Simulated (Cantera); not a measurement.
Cantera run:

```python
import numpy as np
import cantera as ct

gas_names = [...]  # 109 gases of nasa_gas.yaml made of C, Cl, H, Si
cond_names = """
    C(gr) C6H6(L) C7H8(L) C8H18(L),n-octa Si(cr) Si(L) SiC(b)
""".split()


# ... load() reads the species with a 1 bar reference pressure and builds the phases ...
atoms = {
    'SiCl4': {'Si': 1, 'CL': 4},
    'CH4': {'C': 1, 'H': 4},
    'H2': {'H': 2},
}
top_T = {'C(gr)': 4500, 'SiC(b)': 3050}  # K; cautious upper limits of use, not melting points


# ... equilibrate(T, P, feed) seeds the gas with the atoms and calls Mixture.equilibrate('TP', solver="vcs", rtol=1e-11, max_steps=5000) ...
results = []
feed = {'SiCl4': 1, 'CH4': 0.38, 'H2': 1400}  # mol
for P in [100, 220, 460, 1000, 2200, 4600, 10000, 22000, 46000, 100000]:
    for T in [1700, 1750, 1800, 1850, 1900, 1950, 2000, 2050, 2100, 2150, 2200, 2250]:
        mix = equilibrate(T, P, feed)
        results.append((T, P, feed, dict(zip(mix.species_names, mix.species_moles))))

for T, P, feed, n in results:
    print(f"{T:7g} {P:10.4g}  " + (" + ".join(c for c in cond_names if n.get(c, 0) > 1e-12) or "gas only"))
```

Result:

```
   1700        100  SiC(b)
   1750        100  SiC(b)
   1800        100  SiC(b)
   1850        100  SiC(b)
   1900        100  gas only
   1950        100  gas only
   2000        100  gas only
   2050        100  gas only
   2100        100  gas only
   2150        100  gas only
   2200        100  gas only
   2250        100  gas only
   1700        220  Si(L) + SiC(b)
   1750        220  SiC(b)
   1800        220  SiC(b)
   1850        220  SiC(b)
   1900        220  SiC(b)
   1950        220  gas only
   2000        220  gas only
   2050        220  gas only
   2100        220  gas only
   2150        220  gas only
   2200        220  gas only
   2250        220  gas only
   1700        460  Si(L) + SiC(b)
   1750        460  Si(L) + SiC(b)
   1800        460  SiC(b)
   1850        460  SiC(b)
   1900        460  SiC(b)
   1950        460  SiC(b)
   2000        460  gas only
   2050        460  gas only
   2100        460  gas only
   2150        460  gas only
   2200        460  gas only
   2250        460  gas only
   1700       1000  Si(L) + SiC(b)
   1750       1000  Si(L) + SiC(b)
   1800       1000  Si(L) + SiC(b)
   1850       1000  SiC(b)
   1900       1000  SiC(b)
   1950       1000  SiC(b)
   2000       1000  SiC(b)
   2050       1000  gas only
   2100       1000  gas only
   2150       1000  gas only
   2200       1000  gas only
   2250       1000  gas only
   1700       2200  Si(L) + SiC(b)
   1750       2200  Si(L) + SiC(b)
   1800       2200  Si(L) + SiC(b)
   1850       2200  Si(L) + SiC(b)
   1900       2200  SiC(b)
   1950       2200  SiC(b)
   2000       2200  SiC(b)
   2050       2200  gas only
   2100       2200  gas only
   2150       2200  gas only
   2200       2200  gas only
   2250       2200  gas only
   1700       4600  Si(L) + SiC(b)
   1750       4600  Si(L) + SiC(b)
   1800       4600  Si(L) + SiC(b)
   1850       4600  Si(L) + SiC(b)
   1900       4600  Si(L) + SiC(b)
   1950       4600  SiC(b)
   2000       4600  SiC(b)
   2050       4600  SiC(b)
   2100       4600  gas only
   2150       4600  gas only
   2200       4600  gas only
   2250       4600  gas only
   1700      1e+04  Si(L) + SiC(b)
   1750      1e+04  Si(L) + SiC(b)
   1800      1e+04  Si(L) + SiC(b)
   1850      1e+04  Si(L) + SiC(b)
   1900      1e+04  Si(L) + SiC(b)
   1950      1e+04  Si(L) + SiC(b)
   2000      1e+04  SiC(b)
   2050      1e+04  SiC(b)
   2100      1e+04  SiC(b)
   2150      1e+04  gas only
   2200      1e+04  gas only
   2250      1e+04  gas only
   1700    2.2e+04  Si(L) + SiC(b)
   1750    2.2e+04  Si(L) + SiC(b)
   1800    2.2e+04  Si(L) + SiC(b)
   1850    2.2e+04  Si(L) + SiC(b)
   1900    2.2e+04  Si(L) + SiC(b)
   1950    2.2e+04  Si(L) + SiC(b)
   2000    2.2e+04  Si(L) + SiC(b)
   2050    2.2e+04  SiC(b)
   2100    2.2e+04  SiC(b)
   2150    2.2e+04  SiC(b)
   2200    2.2e+04  gas only
   2250    2.2e+04  gas only
   1700    4.6e+04  Si(L) + SiC(b)
   1750    4.6e+04  Si(L) + SiC(b)
   1800    4.6e+04  Si(L) + SiC(b)
   1850    4.6e+04  Si(L) + SiC(b)
   1900    4.6e+04  Si(L) + SiC(b)
   1950    4.6e+04  Si(L) + SiC(b)
   2000    4.6e+04  Si(L) + SiC(b)
   2050    4.6e+04  Si(L) + SiC(b)
   2100    4.6e+04  SiC(b)
   2150    4.6e+04  SiC(b)
   2200    4.6e+04  gas only
   2250    4.6e+04  gas only
   1700      1e+05  Si(L) + SiC(b)
   1750      1e+05  Si(L) + SiC(b)
   1800      1e+05  Si(L) + SiC(b)
   1850      1e+05  Si(L) + SiC(b)
   1900      1e+05  Si(L) + SiC(b)
   1950      1e+05  Si(L) + SiC(b)
   2000      1e+05  Si(L) + SiC(b)
   2050      1e+05  Si(L) + SiC(b)
   2100      1e+05  Si(L) + SiC(b)
   2150      1e+05  SiC(b)
   2200      1e+05  SiC(b)
   2250      1e+05  gas only
```

Equilibrium computed with Cantera from the NASA thermochemical tables; the gas is ideal and each condensed phase is pure. Mutual solubility and eutectic melting of coexisting phases are not modelled. The tables' values for SiCl3 are old estimates.
